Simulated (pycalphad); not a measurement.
All values are pycalphad results on the COST 507 light-alloy database (1999) (1 atm), not direct measurements. The database dates from 1999; later assessments differ in places, in temperatures and in the compounds included. Diffusion is slow at the low end, where real alloys seldom reach equilibrium.

How does the equilibrium phase assembly of Al-18.41N (wt.%) change on cooling from 2627 °C to 227 °C?


```tsv
T (°C)	phases above	phases below
2479.2	gas	gas + liquid
2434.6	gas + liquid	ALN + liquid
660.2	ALN + liquid	ALN + fcc
```
Changes were sought between steps of 75 K, so a narrower field can be missed. At the top of the range, 2627 °C, the alloy is not yet fully liquid: it holds gas.

Database names, with the compositions (at.%) that they take in these runs: ALN: Al 50 N 50.
